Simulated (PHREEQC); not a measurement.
TMAH is added in steps, without added water, to 1 kg of water holding 0.008 mol/kgw HF, 0.00042 mol/kgw KF, 0.00053 mol/kgw H4SiO4 and 0.046 mol/kgw H3PO4, at 25 °C. Oxygen is held at 0.21 atm. No CO2 enters from the air. Only these solids could form: Quartz.

Base run: PHREEQC, ion-association model, phreeqc.dat. Each further column changes one thing. The table gives pH.

```csv
TMAH added (mol),base,metal-ligand complexes left out,Davies equation for every ion,all activity coefficients set to 1,database wateq4f.dat
0,1.83,1.83,1.83,___,1.83
0.015,2.10,2.10,2.10,___,2.10
0.03,2.47,2.47,2.47,2.51,2.47
0.0375,2.73,2.73,2.73,2.78,2.73
0.0525,4.21,4.21,4.21,4.28,4.28
0.0675,6.53,6.53,6.52,6.83,6.53
0.0825,7.09,7.09,7.09,7.42,7.09
0.09,7.42,7.42,7.42,7.76,7.42
0.105,10.61,10.61,10.70,11.18,10.69
0.12,11.33,11.33,11.43,___,11.41
```

Task: What belongs in the gaps?

Result: 
- 0, all activity coefficients set to 1: 1.82
- 0.015, all activity coefficients set to 1: 2.12
- 0.12, all activity coefficients set to 1: 11.88

(CH3)4N+ isn't in the database: it is added as a free cation with an ion size of 4 Å. SiF6-2 is the database's only silicon fluoride. H3PO4, which wateq4f.dat lacks, is added to it with the constant of phreeqc.dat. phreeqc.dat and wateq4f.dat share most of their constants, so their agreement is no independent check. Solids allowed in the column 'database wateq4f.dat': SiO2(a).
